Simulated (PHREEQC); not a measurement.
Make-up at 20 °C: 1.2 mmol/kgw Fe2(SO4)3 and 110 mmol/kgw Fe(NO3)3. Closed to the air; pH follows from the charge balance.

Computed with PHREEQC (ion-association model, phreeqc.dat).

Problem. Give the saturation index SI = log(IAP/K) of Hematite (Fe2O3), Fe(OH)3(a) (Fe(OH)3), before anything precipitates. Which could form?

Solution. Hematite +9.35; Fe(OH)3(a) -2.03. Supersaturated: Hematite. (pH 1.68.)

A positive SI says that a solid can form, not how fast.
